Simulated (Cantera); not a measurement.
# Adiabatic ignition

An adiabatic, constant-volume homogeneous reactor starts with C2H4 : O2 : N2 = 1 : 3.61 : 13.6 (molar parts), equivalence ratio 0.83, at 1773 K and 12.0 bar.

Detailed kinetics in Cantera: GRI-Mech 3.0 (53 species, 325 reactions). GRI-Mech 3.0 was tuned for natural gas; its chemistry of ethylene as a main component is partial and can be far from experiment. The pressure lies above the range GRI-Mech 3.0 was tuned for (to about 10 atm). Above 3000 K some thermodynamic fits are extrapolated.

```json
[
 {"t (s)": "1.00e-6", "T (K)": "1795", "P (bar)": "12.2", "x C2H4": "0.0490", "x O2": "0.192", "x NO": "2.28e-9", "x C2H": "3.07e-7", "x N2O": "1.59e-8"},
 {"t (s)": "5.41e-6", "T (K)": "3257", "P (bar)": "23.0", "x C2H4": "<1e-12", "x O2": "0.0458", "x NO": "0.00533", "x C2H": "<1e-12", "x N2O": "5.79e-6"},
 {"t (s)": "2.93e-5", "T (K)": "3234", "P (bar)": "22.9", "x C2H4": "<1e-12", "x O2": "0.0392", "x NO": "0.0213", "x C2H": "<1e-12", "x N2O": "6.25e-6"},
 {"t (s)": "0.000159", "T (K)": "3229", "P (bar)": "22.8", "x C2H4": "<1e-12", "x O2": "0.0377", "x NO": "0.0248", "x C2H": "<1e-12", "x N2O": "6.43e-6"},
 {"t (s)": "0.000860", "T (K)": "3229", "P (bar)": "22.8", "x C2H4": "<1e-12", "x O2": "0.0377", "x NO": "0.0248", "x C2H": "<1e-12", "x N2O": "6.43e-6"},
 {"t (s)": "0.00465", "T (K)": "3229", "P (bar)": "22.8", "x C2H4": "<1e-12", "x O2": "0.0377", "x NO": "0.0248", "x C2H": "<1e-12", "x N2O": "6.43e-6"},
 {"t (s)": "0.0252", "T (K)": "3229", "P (bar)": "22.8", "x C2H4": "<1e-12", "x O2": "0.0377", "x NO": "0.0248", "x C2H": "<1e-12", "x N2O": "6.43e-6"},
 {"t (s)": "0.136", "T (K)": "3229", "P (bar)": "22.8", "x C2H4": "<1e-12", "x O2": "0.0377", "x NO": "0.0248", "x C2H": "<1e-12", "x N2O": "6.43e-6"},
 {"t (s)": "0.739", "T (K)": "3229", "P (bar)": "22.8", "x C2H4": "<1e-12", "x O2": "0.0377", "x NO": "0.0248", "x C2H": "<1e-12", "x N2O": "6.43e-6"},
 {"t (s)": "4.00", "T (K)": "3229", "P (bar)": "22.8", "x C2H4": "<1e-12", "x O2": "0.0377", "x NO": "0.0248", "x C2H": "<1e-12", "x N2O": "6.43e-6"}
]
```
x: mole fraction; the columns are a selection and need not sum to one.

```json
{
 "time_of_steepest_temperature_rise": "1.42 µs",
 "temperature at 4.00 s": "3229 K",
 "equilibrium_temperature": "3229 K",
 "x(C2H4) at 4.00 s": "<1e-12 (gas-phase equilibrium <1e-12)",
 "x(O2) at 4.00 s": "0.0377 (gas-phase equilibrium 0.0377)",
 "x(NO) at 4.00 s": "0.0248 (gas-phase equilibrium 0.0248)"
}
```
